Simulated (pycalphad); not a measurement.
# Effect of Si content in Mn-Si

Source of the numbers: pycalphad with the COST 507 light-alloy database (1999); pressure 1 atm. The database dates from 1999; later assessments differ in places, in temperatures and in the compounds included. Phase fractions are per mole of atoms.

```tsv
alloy	liquidus (K)	first solid	solidus (K)	phases at 830 K
Mn-19.35Si (at.%)	1312	MN9SI2	1309	MN9SI2 0.75, MN3SI 0.25
Mn-38.7Si (at.%)	1554	MN5SI3	1513	MN5SI3 0.90, MNSI 0.10
Mn-58.05Si (at.%)	1499	MNSI	1423	MN11SI19 0.60, MNSI 0.40
Mn-77.4Si (at.%)	1545	DIAMOND_A4	1417	MN11SI19 0.62, DIAMOND_A4 0.38
```

Database names, with the compositions (at.%) that they take in these runs: MN9SI2: Mn 82 Si 18; MN3SI: Mn 75 Si 25; MN5SI3: Mn 62 Si 38; MNSI: Mn 50 Si 50; MN11SI19: Si 63 Mn 37. DIAMOND_A4 is diamond (Si).
